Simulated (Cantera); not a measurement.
Standard-state values (1 bar) from the NASA 1993 polynomials, evaluated with Cantera. Values are per mole of reaction as written; species without (g) are pure solids or liquids, kept so even where they would boil at 1 bar. ZrN: taken at fixed stoichiometry.

Task: Between 823 and 1323 K, where is each reaction favourable under standard conditions?
- 2 ZrO2(g) + N2(g) ⇌ 2 ZrN + 4 O(g)

Result: 
- 2 ZrO2(g) + N2(g) ⇌ 2 ZrN + 4 O(g): ΔG° is 838 kJ at 823 K and 818 kJ at 1323 K; it stays positive (K < 1). ΔH° is 885 kJ and ΔS° 51 J/K at 1323 K.
